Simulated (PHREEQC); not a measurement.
PHREEQC input (Pitzer model, pitzer.dat):

```
SOLUTION 1
  temp 25
  units mol/kgw
  pH 7 charge
  S(6) 0.011
  Cl 0.00011
  Li 0.00011
END
```

Output (species under 1e-10 mol/kgw left out):

```
Initial solution 1.

-----------------------------Solution composition------------------------------

	Elements           Molality       Moles

	Cl                1.100e-04   1.100e-04
	Li                1.100e-04   1.100e-04
	S(6)              1.100e-02   1.100e-02

----------------------------Description of solution----------------------------

                                       pH  =   1.838      Charge balance
                                       pe  =   4.000
    Specific Conductance (µS/cm,  25°C)  = 6382
                        Density (g/cm³)  =   0.99783
                               Volume (L)  =   1.00326
                        Activity of water  =   1.000
                 Ionic strength (mol/kgw)  =   2.304e-02
                       Mass of water (kg)  =   1.000e+00
                 Total alkalinity (eq/kg)  =  -2.200e-02
                       Temperature (°C)  =  25.00
                  Electrical balance (eq)  =   6.609e-14
 Percent error, 100*(Cat-|An|)/(Cat+|An|)  =   0.00
                               Iterations  =  15
                         Gamma iterations  =   3
                      Osmotic coefficient  =   0.92087
                         Density of water  =   0.99704
                                  Total H  = 1.110344e+02
                                  Total O  = 5.555022e+01

----------------------------Distribution of species----------------------------

                                                    MacInnes  MacInnes
                                MacInnes       Log       Log       Log    mole V
   Species          Molality    Activity  Molality  Activity     Gamma  cm³/mol

   H+              1.697e-02   1.451e-02    -1.770    -1.838    -0.068      0.00
   H2O             5.551e+01   9.995e-01     1.744    -0.000     0.000     18.07
Cl            1.100e-04
   Cl-             1.100e-04   9.473e-05    -3.959    -4.024    -0.065     18.19
Li            1.100e-04
   Li+             1.100e-04   9.474e-05    -3.959    -4.023    -0.065     -1.30
S(6)          1.100e-02
   SO4-2           5.965e-03   3.161e-03    -2.224    -2.500    -0.276     14.99
   HSO4-           5.035e-03   4.370e-03    -2.298    -2.360    -0.061     40.39

------------------------------Saturation indices-------------------------------

  Phase               SI** log IAP   log K(298 K,   1 atm)

  H2O(g)           -1.50     -0.00    1.50  H2O

**For a gas, SI = log10(fugacity). Fugacity = pressure * phi / 1 atm.
  For ideal gases, phi = 1.
```

Precipitation was switched off in this run. Complexes and solids missing from the database can't appear. Rows of some solids may be left out of the saturation table. The pe isn't typed and stays at its default of 4, so the indices of metals, sulfur and redox gases mean little.
